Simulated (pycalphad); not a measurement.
Computed with pycalphad from the COST 507 light-alloy database (1999), at 1 atm. The data set is of 1999 and partly superseded. Amounts are mole fractions of atoms. Diffusion is slow at the low end, where real alloys seldom reach equilibrium.

Question: Give the equilibrium state of Hf-0.66B (at.%) at 1777 °C.

Answer: 
```
T = 2050.00 K, P = 101325 Pa, N = 1 mol of atoms
G = -152946 J/mol, H = 60443 J/mol, S = 104.09 J/(mol K)  (SER reference)
chemical potentials (J/mol): Hf -152559, B -211243
phase             fraction      x(Hf)       x(B)
BCC_A2              0.7124     0.9950     0.0050
HCP_A3              0.2876     0.9895     0.0105
```

Question: Give the equilibrium state of Hf-0.66B (at.%) at 527 °C.

Answer: 
```
T = 800.00 K, P = 101325 Pa, N = 1 mol of atoms
G = -43317 J/mol, H = 12695 J/mol, S = 70.01 J/(mol K)  (SER reference)
chemical potentials (J/mol): Hf -42507, B -165246
phase             fraction      x(Hf)       x(B)
HCP_A3              0.9868     1.0000   2.35e-05
BM                  0.0132     0.5000     0.5000
```

Database names, with the compositions (at.%) that they take in these runs: BM: Hf 50 B 50. BCC_A2 is bcc; HCP_A3 is hcp.
